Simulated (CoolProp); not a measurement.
A single-stage vapour-compression cycle with the fluid: evaporating at 290.15 K (dew point), condensing at 345.15 K (bubble point), superheat 0 K, subcooling 8 K, compressor efficiency 0.85, no pressure losses. The same conditions are run with several fluids, on thermodynamics alone (safety and materials aside).

Model: reference Helmholtz-energy equation of state of each fluid (R1234ze(E): Thol 2016; R236FA: Pan 2012; n-perfluoropentane: Gao 2022; R1336mzz(Z): McLinden 2020; trans-2-butene: Lemmon 2005; vinyl chloride: Thol 2022), in CoolProp.

**Question.** Rank R1234ze(E), R236FA, n-perfluoropentane, R1336mzz(Z), trans-2-butene, vinyl chloride by cooling COP, highest first.

**Answer.** vinyl chloride (3.82), trans-2-butene (3.70), R1336mzz(Z) (3.59), R236FA (3.33), R1234ze(E) (3.29), n-perfluoropentane (2.88)

```tsv
fluid	pressure ratio	discharge temperature (K)	refrigerating effect (kJ/kg)	volumetric capacity (kJ/m³)
R1234ze(E)	4.34	346.8	105	2160
R236FA	5.00	345.1	89.6	1260
n-perfluoropentane	6.13	345.1	43.4	340
R1336mzz(Z)	6.51	345.2	113	423
trans-2-butene	4.60	347.9	276	1230
vinyl chloride	4.24	375.8	255	2180
```

The compression ends wet for: R236FA; n-perfluoropentane; R1336mzz(Z).
